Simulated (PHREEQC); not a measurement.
Part of a PHREEQC output (ion-association model, phreeqc.dat) (species under 1e-09 mol/kgw left out):

```
Initial solution 1.

-----------------------------Solution composition------------------------------

	Elements           Molality       Moles

	F                 1.409e-02   1.409e-02
	N(-3)             4.700e-05   4.700e-05
	Si                5.000e-04   5.000e-04

----------------------------Description of solution----------------------------

                                       pH  =   2.528      Charge balance
                                       pe  =   4.000
    Specific Conductance (µS/cm,  25°C)  = 1166
                        Density (g/cm³)  =   0.99721
                               Volume (L)  =   1.00310
                        Activity of water  =   1.000
                 Ionic strength (mol/kgw)  =   3.696e-03
                       Mass of water (kg)  =   1.000e+00
                 Total alkalinity (eq/kg)  =  -1.405e-02
                       Temperature (°C)  =  25.00
                  Electrical balance (eq)  =  -2.598e-14
 Percent error, 100*(Cat-|An|)/(Cat+|An|)  =  -0.00
                               Iterations  =  17
                                  Total H  = 1.110247e+02
                                  Total O  = 5.550622e+01

----------------------------Distribution of species----------------------------

                                               Log       Log       Log    mole V
   Species          Molality    Activity  Molality  Activity     Gamma  cm³/mol

   H+              3.149e-03   2.964e-03    -2.502    -2.528    -0.026      0.00
   H2O             5.551e+01   9.997e-01     1.744    -0.000     0.000     18.07
F             1.409e-02
   HF              8.826e-03   8.834e-03    -2.054    -2.054     0.000     12.50
   F-              2.124e-03   1.987e-03    -2.673    -2.702    -0.029     -1.29
   SiF6-2          4.999e-04   3.856e-04    -3.301    -3.414    -0.113     42.68
   HF2-            7.195e-05   6.735e-05    -4.143    -4.172    -0.029     22.09
N(-3)         4.700e-05
   NH4+            4.700e-05   4.391e-05    -4.328    -4.357    -0.030     17.99
Si            5.000e-04
   SiF6-2          4.999e-04   3.856e-04    -3.301    -3.414    -0.113     42.68
   H4SiO4          5.350e-08   5.355e-08    -7.272    -7.271     0.000     52.08

------------------------------Saturation indices-------------------------------

  Phase               SI** log IAP   log K(298 K,   1 atm)

  Chalcedony       -3.72     -7.27   -3.55  SiO2
  H2(g)           -13.11    -16.21   -3.10  H2
  H2O(g)           -1.50     -0.00    1.50  H2O
  NH3(g)          -12.87    -11.07    1.80  NH3
  O2(g)           -57.08    -59.97   -2.89  O2
  Quartz           -3.29     -7.27   -3.98  SiO2
  SiO2(a)          -4.56     -7.27   -2.71  SiO2

**For a gas, SI = log10(fugacity). Fugacity = pressure * phi / 1 atm.
  For ideal gases, phi = 1.
```

Problem. What share of the F does its main species hold, and what mean charge does dissolved F carry?

Solution. HF holds 63 % of the F; over all its species the charge per F is -0.23.

This is a speciation only: nothing precipitates in the calculation. Complexes and solids missing from the database can't appear. SiF6-2 is the database's only silicon fluoride. Rows of some solids may be left out of the saturation table. The pe isn't typed and stays at its default of 4, so the indices of metals, sulfur and redox gases mean little. The printed conductance leaves out ions that have no diffusion coefficient in the database.
